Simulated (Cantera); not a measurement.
Input (Python, Cantera) and output of one run.

```python
import numpy as np
import cantera as ct

gas_names = """
    OH H O
""".split()
cond_names = """
    Mg(cr) Mg(L) MgO2H2(s)
""".split()


# ... load() reads the species with a 1 bar reference pressure and builds the phases ...
species = {s.name: s for s in load("nasa_gas.yaml", gas_names) + load("nasa_condensed.yaml", cond_names)}
# Each term lists the table entries of one substance; the one whose range holds T is used.
reactions = {
    'Mg + 2 OH(g) = Mg(OH)2':
        [(-1, ['Mg(cr)', 'Mg(L)']), (-2, ['OH']), (1, ['MgO2H2(s)'])],
    '2 H(g) + Mg + 2 O(g) = Mg(OH)2':
        [(-2, ['H']), (-1, ['Mg(cr)', 'Mg(L)']), (-2, ['O']), (1, ['MgO2H2(s)'])],
}


def pick(names, T):
    return next(species[n] for n in names if species[n].thermo.min_temp <= T <= species[n].thermo.max_temp)


results = []
for label, terms in reactions.items():
    print(label)
    print("     T/K   dH/kJ  dS/(J/K)   dG/kJ   log10 K")
    for T in [500, 550, 600, 650, 700]:
        used = [(nu, pick(names, T)) for nu, names in terms]
        dH = sum(nu * s.thermo.h(T) for nu, s in used) / 1e6
        dS = sum(nu * s.thermo.s(T) for nu, s in used) / 1e3
        dG = dH - T * dS / 1e3
        logK = -dG * 1e6 / (ct.gas_constant * T * np.log(10))
        results.append((label, T, dH, dS, dG, logK, [s.name for _, s in used]))
        print(f"{T:8g} {dH:8.1f} {dS:8.1f} {dG:8.1f} {logK:8.2f}")
```

Output:

```
Mg + 2 OH(g) = Mg(OH)2
     T/K   dH/kJ  dS/(J/K)   dG/kJ   log10 K
     500  -1002.4   -334.6   -835.1    87.24
     550  -1001.6   -333.2   -818.4    77.72
     600  -1000.8   -331.8   -801.7    69.80
     650   -999.9   -330.3   -785.2    63.10
     700   -999.0   -329.0   -768.7    57.36
2 H(g) + Mg + 2 O(g) = Mg(OH)2
     T/K   dH/kJ  dS/(J/K)   dG/kJ   log10 K
     500  -1863.1   -531.8  -1597.2   166.86
     550  -1863.6   -532.8  -1570.6   149.16
     600  -1864.1   -533.5  -1543.9   134.41
     650  -1864.4   -534.1  -1517.3   121.93
     700  -1864.7   -534.5  -1490.5   111.22
```

Standard-state values (1 bar) from the NASA 1993 polynomials, evaluated with Cantera. Condensed species are held in their standard states even where they would react or evaporate.
